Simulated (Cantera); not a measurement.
## Dilute partial oxidation

A perfectly stirred reactor is fed with 1.86 % C2H4, 0.391 % O2, 97.8 % N2, at 760 Torr; it is held at 973 K, and followed from long to short residence time.

Model: GRI-Mech 3.0 (53 species, 325 reactions), integrated in Cantera. GRI-Mech 3.0 was tuned for natural gas; its chemistry of ethylene as a main component is partial and can be far from experiment. GRI-Mech 3.0 stops at C3 and has no aromatics, soot or wall deposition, so with more carbon than oxygen in the feed, carbon stays in small species such as C2H2 where larger ones or solid carbon would form.

```csv
τ (s),x C2H4,x O2,x CH2,x CH3,x H
5.9,0.0127,8.20e-5,2.50e-10,9.36e-7,4.57e-8
2.1,0.0135,0.000158,4.30e-10,1.47e-6,7.20e-8
0.72,0.0142,0.000303,7.33e-10,2.27e-6,1.18e-7
0.25,0.0149,0.000539,1.34e-9,3.39e-6,2.00e-7
0.087,0.0155,0.000894,2.61e-9,4.93e-6,3.42e-7
0.030,0.0161,0.00140,5.10e-9,6.92e-6,5.76e-7
0.011,0.0167,0.00204,8.70e-9,9.04e-6,8.90e-7
0.0037,0.0175,0.00284,1.24e-8,1.10e-5,1.24e-6
```
x: mole fraction; the columns are a selection and need not sum to one.
